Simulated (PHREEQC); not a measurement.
Dissolve 0.0014 mol NaAsO2 and 0.0087 mol NaCl per kg of water at 25 °C. Closed to the air; pH follows from the charge balance.

Equilibrium calculation in PHREEQC: ion-association model, wateq4f.dat.

Each row changes one thing in this solution. This is a speciation only: nothing precipitates in the calculation.

```csv
case,pH,ionic strength (mol/kgw)
as made,10.08,0.0101
NaAsO2 from 0.0014 to 0.00014 mol/kgw,9.54,0.00884
NaCl from 0.0087 to 0.00087 mol/kgw,10.10,0.00227
NaAsO2 replaced by H3AsO3 at the same molality,6.00,0.00870
diluted 100-fold with water,8.93,0.000101
NaAsO2 replaced by NaAlO2 at the same molality,8.40,0.0101
NaCl from 0.0087 to 0.0174 mol/kgw,10.07,0.0188
NaAsO2 from 0.0014 to 0.00028 mol/kgw,9.71,0.00898
NaCl left out,10.11,0.00140
```

Complexes and solids missing from the database can't appear. Some of these states are supersaturated (in Al(OH)3(a), Boehmite (slow to form), for instance).
